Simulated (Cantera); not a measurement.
Input (Python, Cantera) and output of one run.

```python
import numpy as np
import cantera as ct

gas_names = """
    C CCL CCL2 CCL3 CCL4 CH CHCL CHCL3 CH2 CH2CL2 CH3 CH3CL CH4 C2 C2CL2 C2CL4 C2CL6 C2H C2HCL
    C2H2,acetylene C2H2,vinylidene C2H3,vinyl C2H4 C2H5 C2H6 C3 C3H3,propargyl C3H4,allene C3H4,propyne
    C3H4,cyclo- C3H5,allyl C3H6,propylene C3H6,cyclo- C3H7,n-propyl C3H7,i-propyl C3H8 C4 C4H2
    C4H4,1,3-cyclo- C4H6,butadiene C4H6,2-butyne C4H6,cyclo- C4H8,1-butene C4H8,cis2-buten
    C4H8,tr2-butene C4H8,isobutene C4H8,cyclo- C4H9,n-butyl C4H9,i-butyl C4H9,s-butyl C4H9,t-butyl
    C4H10,isobutane C4H10,n-butane C5 C5H6,1,3cyclo- C5H8,cyclo- C5H10,1-pentene C5H10,cyclo-
    C5H11,pentyl C5H11,t-pentyl C5H12,n-pentane C5H12,i-pentane CH3C(CH3)2CH3 C6H2 C6H5,phenyl C6H6
    C6H10,cyclo- C6H12,1-hexene C6H12,cyclo- C6H13,n-hexyl C7H7,benzyl C7H8 C7H14,1-heptene
    C7H15,n-heptyl C7H16,n-heptane C8H8,styrene C8H10,ethylbenz C8H16,1-octene C8H17,n-octyl
    C8H18,isooctane C8H18,n-octane C9H19,n-nonyl C10H8,naphthale C10H21,n-decyl C12H9,o-bipheny
    C12H10,bipheny CL CL2 H HCL H2 Si SiC SiC2 SiC4H12 SiCL SiCL2 SiCL3 SiCL4 SiH SiHCL3 SiH2 SiH2CL2
    SiH3 SiH3CL SiH4 Si2 Si2C Si3
""".split()
cond_names = """
    C(gr) C6H6(L) C7H8(L) C8H18(L),n-octa Si(cr) Si(L) SiC(b)
""".split()


def load(file, names, dense=False):
    # The tables refer to 1 bar. Condensed volumes are neglected.
    table = {s.name: s for s in ct.Species.list_from_file(file)}
    out = []
    for n in names:
        d = dict(table[n].input_data)
        d["thermo"] = dict(d["thermo"], **{"reference-pressure": 1e5})
        if dense:
            d["equation-of-state"] = {"model": "constant-volume", "density": "1e6 g/cm^3"}
        out.append(ct.Species.from_dict(d))
    return out


gas = ct.Solution(thermo="ideal-gas", species=load("nasa_gas.yaml", gas_names))
cond = {s.name: ct.Solution(thermo="fixed-stoichiometry", species=[s], name=s.name)
        for s in load("nasa_condensed.yaml", cond_names, dense=True)}
atoms = {
    'SiHCl3': {'Si': 1, 'H': 1, 'CL': 3},
    'C3H8': {'C': 3, 'H': 8},
    'H2': {'H': 2},
}
top_T = {'C(gr)': 4500, 'SiC(b)': 3050}  # K; cautious upper limits of use, not melting points


def equilibrate(T, P, feed):
    n = {}
    for name, mol in feed.items():
        for a, k in atoms[name].items():
            n[a] = n.get(a, 0.0) + k * mol
    gas.TPX = T, P, n
    mass = sum(n.values()) * gas.mean_molecular_weight
    gas.equilibrate("TP")
    valid = [c for c in cond.values() if c.min_temp <= T <= top_T.get(c.name, c.max_temp)]
    mix = ct.Mixture([(gas, mass / gas.mean_molecular_weight)] + [(c, 0.0) for c in valid])
    mix.T, mix.P = T, P
    mix.equilibrate("TP", solver="vcs", rtol=1e-11, max_steps=5000)
    return mix


results = []
feed = {'SiHCl3': 1, 'C3H8': 0.55, 'H2': 35}  # mol
for P in [100, 200, 400, 790, 1600, 3200, 6300, 13000, 25000, 50000, 100000]:
    for T in [1398, 1473, 1548, 1623, 1698, 1773, 1848, 1923, 1998, 2073, 2148, 2223]:
        mix = equilibrate(T, P, feed)
        results.append((T, P, feed, dict(zip(mix.species_names, mix.species_moles))))

for T, P, feed, n in results:
    print(f"{T:7g} {P:10.4g}  " + (" + ".join(c for c in cond_names if n.get(c, 0) > 1e-12) or "gas only"))
```

Output:

```
   1398        100  C(gr) + SiC(b)
   1473        100  C(gr) + SiC(b)
   1548        100  C(gr) + SiC(b)
   1623        100  C(gr) + SiC(b)
   1698        100  C(gr) + SiC(b)
   1773        100  C(gr) + SiC(b)
   1848        100  C(gr) + SiC(b)
   1923        100  C(gr) + SiC(b)
   1998        100  C(gr) + SiC(b)
   2073        100  C(gr) + SiC(b)
   2148        100  C(gr)
   2223        100  C(gr)
   1398        200  C(gr) + SiC(b)
   1473        200  C(gr) + SiC(b)
   1548        200  C(gr) + SiC(b)
   1623        200  C(gr) + SiC(b)
   1698        200  C(gr) + SiC(b)
   1773        200  C(gr) + SiC(b)
   1848        200  C(gr) + SiC(b)
   1923        200  C(gr) + SiC(b)
   1998        200  C(gr) + SiC(b)
   2073        200  C(gr) + SiC(b)
   2148        200  C(gr) + SiC(b)
   2223        200  C(gr)
   1398        400  C(gr) + SiC(b)
   1473        400  C(gr) + SiC(b)
   1548        400  C(gr) + SiC(b)
   1623        400  C(gr) + SiC(b)
   1698        400  C(gr) + SiC(b)
   1773        400  C(gr) + SiC(b)
   1848        400  C(gr) + SiC(b)
   1923        400  C(gr) + SiC(b)
   1998        400  C(gr) + SiC(b)
   2073        400  C(gr) + SiC(b)
   2148        400  C(gr) + SiC(b)
   2223        400  C(gr) + SiC(b)
   1398        790  C(gr) + SiC(b)
   1473        790  C(gr) + SiC(b)
   1548        790  C(gr) + SiC(b)
   1623        790  C(gr) + SiC(b)
   1698        790  C(gr) + SiC(b)
   1773        790  C(gr) + SiC(b)
   1848        790  C(gr) + SiC(b)
   1923        790  C(gr) + SiC(b)
   1998        790  C(gr) + SiC(b)
   2073        790  C(gr) + SiC(b)
   2148        790  C(gr) + SiC(b)
   2223        790  C(gr) + SiC(b)
   1398       1600  C(gr) + SiC(b)
   1473       1600  C(gr) + SiC(b)
   1548       1600  C(gr) + SiC(b)
   1623       1600  C(gr) + SiC(b)
   1698       1600  C(gr) + SiC(b)
   1773       1600  C(gr) + SiC(b)
   1848       1600  C(gr) + SiC(b)
   1923       1600  C(gr) + SiC(b)
   1998       1600  C(gr) + SiC(b)
   2073       1600  C(gr) + SiC(b)
   2148       1600  C(gr) + SiC(b)
   2223       1600  C(gr) + SiC(b)
   1398       3200  C(gr) + SiC(b)
   1473       3200  C(gr) + SiC(b)
   1548       3200  C(gr) + SiC(b)
   1623       3200  C(gr) + SiC(b)
   1698       3200  C(gr) + SiC(b)
   1773       3200  C(gr) + SiC(b)
   1848       3200  C(gr) + SiC(b)
   1923       3200  C(gr) + SiC(b)
   1998       3200  C(gr) + SiC(b)
   2073       3200  C(gr) + SiC(b)
   2148       3200  C(gr) + SiC(b)
   2223       3200  C(gr) + SiC(b)
   1398       6300  C(gr) + SiC(b)
   1473       6300  C(gr) + SiC(b)
   1548       6300  C(gr) + SiC(b)
   1623       6300  C(gr) + SiC(b)
   1698       6300  C(gr) + SiC(b)
   1773       6300  C(gr) + SiC(b)
   1848       6300  C(gr) + SiC(b)
   1923       6300  C(gr) + SiC(b)
   1998       6300  C(gr) + SiC(b)
   2073       6300  C(gr) + SiC(b)
   2148       6300  C(gr) + SiC(b)
   2223       6300  C(gr) + SiC(b)
   1398    1.3e+04  C(gr) + SiC(b)
   1473    1.3e+04  C(gr) + SiC(b)
   1548    1.3e+04  C(gr) + SiC(b)
   1623    1.3e+04  C(gr) + SiC(b)
   1698    1.3e+04  C(gr) + SiC(b)
   1773    1.3e+04  C(gr) + SiC(b)
   1848    1.3e+04  C(gr) + SiC(b)
   1923    1.3e+04  C(gr) + SiC(b)
   1998    1.3e+04  C(gr) + SiC(b)
   2073    1.3e+04  C(gr) + SiC(b)
   2148    1.3e+04  C(gr) + SiC(b)
   2223    1.3e+04  C(gr) + SiC(b)
   1398    2.5e+04  C(gr) + SiC(b)
   1473    2.5e+04  C(gr) + SiC(b)
   1548    2.5e+04  C(gr) + SiC(b)
   1623    2.5e+04  C(gr) + SiC(b)
   1698    2.5e+04  C(gr) + SiC(b)
   1773    2.5e+04  C(gr) + SiC(b)
   1848    2.5e+04  C(gr) + SiC(b)
   1923    2.5e+04  C(gr) + SiC(b)
   1998    2.5e+04  C(gr) + SiC(b)
   2073    2.5e+04  C(gr) + SiC(b)
   2148    2.5e+04  C(gr) + SiC(b)
   2223    2.5e+04  C(gr) + SiC(b)
   1398      5e+04  C(gr) + SiC(b)
   1473      5e+04  C(gr) + SiC(b)
   1548      5e+04  C(gr) + SiC(b)
   1623      5e+04  C(gr) + SiC(b)
   1698      5e+04  C(gr) + SiC(b)
   1773      5e+04  C(gr) + SiC(b)
   1848      5e+04  C(gr) + SiC(b)
   1923      5e+04  C(gr) + SiC(b)
   1998      5e+04  C(gr) + SiC(b)
   2073      5e+04  C(gr) + SiC(b)
   2148      5e+04  C(gr) + SiC(b)
   2223      5e+04  C(gr) + SiC(b)
   1398      1e+05  C(gr) + SiC(b)
   1473      1e+05  C(gr) + SiC(b)
   1548      1e+05  C(gr) + SiC(b)
   1623      1e+05  C(gr) + SiC(b)
   1698      1e+05  C(gr) + SiC(b)
   1773      1e+05  C(gr) + SiC(b)
   1848      1e+05  C(gr) + SiC(b)
   1923      1e+05  C(gr) + SiC(b)
   1998      1e+05  C(gr) + SiC(b)
   2073      1e+05  C(gr) + SiC(b)
   2148      1e+05  C(gr) + SiC(b)
   2223      1e+05  C(gr) + SiC(b)
```

Equilibrium computed with Cantera from the NASA thermochemical tables; the gas is ideal and each condensed phase is pure. The tables' values for SiCl3 are old estimates.
